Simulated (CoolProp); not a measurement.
The fluid at 341.25 K and 0.365 MPa (stagnation) flows isentropically through a choked orifice. The same conditions are run with several fluids, on thermodynamics alone (safety and materials aside).

Model: reference Helmholtz-energy equation of state of each fluid (sulfur dioxide: Gao 2016; CF3OCH3 (HFE-143m): Akasaka 2012; nitrous oxide: Lemmon 2006; ethane: Bücker 2006; dry air: Lemmon 2000), in CoolProp. Blends and air are pseudo-pure fits.

```
fluid               throat to inlet pressure ratio  mass flux (kg/(m² s))  throat temperature (K)
------------------  ------------------------------  ---------------------  ----------------------
sulfur dioxide                               0.554                      …                   302.0
CF3OCH3 (HFE-143m)                           0.591                   1380                       …
nitrous oxide                                    …                      …                   300.6
ethane                                       0.569                    770                   313.4
dry air                                      0.528                      …                   284.2
```

Task: Fill in the missing entries.

Result: 
- sulfur dioxide, mass flux (kg/(m² s)): 1160
- CF3OCH3 (HFE-143m), throat temperature (K): 325.1
- nitrous oxide, throat to inlet pressure ratio: 0.551
- nitrous oxide, mass flux (kg/(m² s)): 956
- dry air, mass flux (kg/(m² s)): 799
